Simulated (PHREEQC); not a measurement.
Predominance of Si at 25 °C: total Si 4e-05 mol/kgw, in an inert sodium salt; pH is set by adding NaOH or an inert acid, and the ionic strength runs from 0.0012 to 0.45 mol/kgw over the map. No CO2 enters from the air. The second axis is log10 of total F in mol/kgw; Si is present as Si, under 0.21 atm of O2. Solids allowed: Quartz. Others were left out.  Each point names the form that holds most of the Si.

The numbers come from PHREEQC with the ion-association model, wateq4f.dat.

```
log total F | pH from 4 to 13 in steps of 0.75
    -1 | d d d a a a a a b b b b c
 -1.33 | d d a a a a a a b b b b c
 -1.67 | d d a a a a a a b b b b c
    -2 | d a a a a a a a b b b b c
 -2.33 | a a a a a a a a b b b b c
 -2.67 | a a a a a a a a b b b b c
    -3 | a a a a a a a a b b b b c
 -3.33 | a a a a a a a a b b b b c
 -3.67 | a a a a a a a a b b b b c
    -4 | a a a a a a a a b b b b c
 -4.33 | a a a a a a a a b b b b c
 -4.67 | a a a a a a a a b b b b c
    -5 | a a a a a a a a b b b b c
```

Key: a = H4SiO4 (aq), b = H3SiO4-, c = H2SiO4-2, d = SiF6-2.

Phases and species missing from the database can't appear, and slow reactions may keep a real system off this map. SiF6-2 is the database's only silicon fluoride.
